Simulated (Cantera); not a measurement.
A Cantera script and what it prints.

```python
import numpy as np
import cantera as ct

gas_names = """
    C CCL CCLF3 CCL2 CCL2F2 CCL3 CCL3F CCL4 CF CF2 CF3 CF4 CH CHCL CHCLF2 CHCL2F CHCL3 CHF3 CH2 CH2CLF
    CH2CL2 CH2F2 CH3 CH3CL CH3F CH4 C2 C2CL2 C2CL4 C2CL6 C2F2 C2F4 C2H C2HCL C2HF C2H2,acetylene
    C2H2,vinylidene C2H3,vinyl C2H4 C2H5 C2H6 C3 C3H3,propargyl C3H4,allene C3H4,propyne C3H4,cyclo-
    C3H5,allyl C3H6,propylene C3H6,cyclo- C3H7,n-propyl C3H7,i-propyl C3H8 C4 C4H2 C4H4,1,3-cyclo-
    C4H6,butadiene C4H6,2-butyne C4H6,cyclo- C4H8,1-butene C4H8,cis2-buten C4H8,tr2-butene
    C4H8,isobutene C4H8,cyclo- C4H9,n-butyl C4H9,i-butyl C4H9,s-butyl C4H9,t-butyl C4H10,isobutane
    C4H10,n-butane C5 C5H6,1,3cyclo- C5H8,cyclo- C5H10,1-pentene C5H10,cyclo- C5H11,pentyl
    C5H11,t-pentyl C5H12,n-pentane C5H12,i-pentane CH3C(CH3)2CH3 C6H2 C6H5,phenyl C6H6 C6H10,cyclo-
    C6H12,1-hexene C6H12,cyclo- C6H13,n-hexyl C7H7,benzyl C7H8 C7H14,1-heptene C7H15,n-heptyl
    C7H16,n-heptane C8H8,styrene C8H10,ethylbenz C8H16,1-octene C8H17,n-octyl C8H18,isooctane
    C8H18,n-octane C9H19,n-nonyl C10H8,naphthale C10H21,n-decyl C12H9,o-bipheny C12H10,bipheny CL CLF
    CLF3 CL2 F F2 H HCL HF H2 H2F2 H3F3 H4F4 H5F5 H6F6 H7F7
""".split()
cond_names = """
    C(gr) C6H6(L) C7H8(L) C8H18(L),n-octa
""".split()


def load(file, names, dense=False):
    # The tables refer to 1 bar. Condensed volumes are neglected.
    table = {s.name: s for s in ct.Species.list_from_file(file)}
    out = []
    for n in names:
        d = dict(table[n].input_data)
        d["thermo"] = dict(d["thermo"], **{"reference-pressure": 1e5})
        if dense:
            d["equation-of-state"] = {"model": "constant-volume", "density": "1e6 g/cm^3"}
        out.append(ct.Species.from_dict(d))
    return out


gas = ct.Solution(thermo="ideal-gas", species=load("nasa_gas.yaml", gas_names))
cond = {s.name: ct.Solution(thermo="fixed-stoichiometry", species=[s], name=s.name)
        for s in load("nasa_condensed.yaml", cond_names, dense=True)}
atoms = {
    'CCl4': {'C': 1, 'CL': 4},
    'F2': {'F': 2},
    'H2': {'H': 2},
}
top_T = {'C(gr)': 4500}  # K; cautious upper limits of use, not melting points


def equilibrate(T, P, feed):
    n = {}
    for name, mol in feed.items():
        for a, k in atoms[name].items():
            n[a] = n.get(a, 0.0) + k * mol
    gas.TPX = T, P, n
    mass = sum(n.values()) * gas.mean_molecular_weight
    gas.equilibrate("TP")
    valid = [c for c in cond.values() if c.min_temp <= T <= top_T.get(c.name, c.max_temp)]
    mix = ct.Mixture([(gas, mass / gas.mean_molecular_weight)] + [(c, 0.0) for c in valid])
    mix.T, mix.P = T, P
    mix.equilibrate("TP", solver="vcs", rtol=1e-11, max_steps=5000)
    return mix


results = []
feed = {'CCl4': 1, 'F2': 1.2, 'H2': 2.3}  # mol
P = 120  # Pa
for T in [1473, 1548, 1623, 1698, 1773, 1848, 1923, 1998, 2073, 2148, 2223, 2298]:
    mix = equilibrate(T, P, feed)
    results.append((T, P, feed, dict(zip(mix.species_names, mix.species_moles))))

top = {s: max(r[3][s] / sum(r[3][g] for g in gas_names) for r in results) for s in gas_names}
cols = sorted((s for s in top if top[s] > 1e-06), key=lambda s: -top[s])[:8]
seen = [c for c in cond_names if any(r[3].get(c, 0) > 1e-12 for r in results)]
print("log10 of partial pressures in bar; condensed amounts in mol")
print(f"{'T/K':>10s}" + "".join(f"{s[:9]:>10s}" for s in cols + seen))
for T, P, feed, n in results:
    ng = sum(n[g] for g in gas_names)
    print(f"{T:10.4g}" + "".join(f"{np.log10(max(n[s] / ng * P / 1e5, 1e-99)):10.3f}" for s in cols)
          + "".join(f"{n.get(c, 0):10.4g}" for c in seen))
```

Output:

```
log10 of partial pressures in bar; condensed amounts in mol
       T/K        HF       HCL        CL         H       CL2        H2         F C2H2,acet     C(gr)
      1473    -3.335    -3.373    -3.552    -9.707    -4.477    -9.619    -8.071   -14.805         1
      1548    -3.341    -3.379    -3.507    -8.993    -4.819    -8.963    -7.787   -13.768         1
      1623    -3.344    -3.382    -3.487    -8.320    -5.172    -8.319    -7.551   -12.776         1
      1698    -3.346    -3.383    -3.479    -7.694    -5.515    -7.708    -7.345   -11.850         1
      1773    -3.346    -3.384    -3.475    -7.116    -5.837    -7.139    -7.160   -10.993         1
      1848    -3.347    -3.385    -3.473    -6.583    -6.136    -6.614    -6.991   -10.204         1
      1923    -3.347    -3.387    -3.470    -6.092    -6.411    -6.133    -6.834    -9.478         1
      1998    -3.348    -3.393    -3.466    -5.644    -6.661    -5.698    -6.684    -8.819         1
      2073    -3.351    -3.405    -3.457    -5.240    -6.883    -5.320    -6.533    -8.231    0.9999
      2148    -3.356    -3.429    -3.440    -4.885    -7.074    -5.009    -6.374    -7.727    0.9997
      2223    -3.363    -3.470    -3.415    -4.581    -7.234    -4.776    -6.201    -7.313    0.9992
      2298    -3.374    -3.533    -3.385    -4.327    -7.369    -4.617    -6.013    -6.986    0.9982
```

These are equilibrium values from Cantera (NASA tables, ideal gas, pure condensed phases), not measurements of a reactor.
